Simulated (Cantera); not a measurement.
Source: NASA polynomial tables (part measured, part estimated), evaluated in Cantera. Values are per mole of reaction as written; species without (g) are pure solids or liquids, kept so even where they would boil at 1 bar.

Task: Between 698 and 1048 K, where is each reaction favourable under standard conditions?
- PbCl₂ → Pb(g) + 2 Cl(g)

Result: 
- PbCl₂ → Pb(g) + 2 Cl(g): ΔG° is 542 kJ at 698 K and 428 kJ at 1048 K; it stays positive (K < 1). ΔH° is 754 kJ and ΔS° 311 J/K at 1048 K.
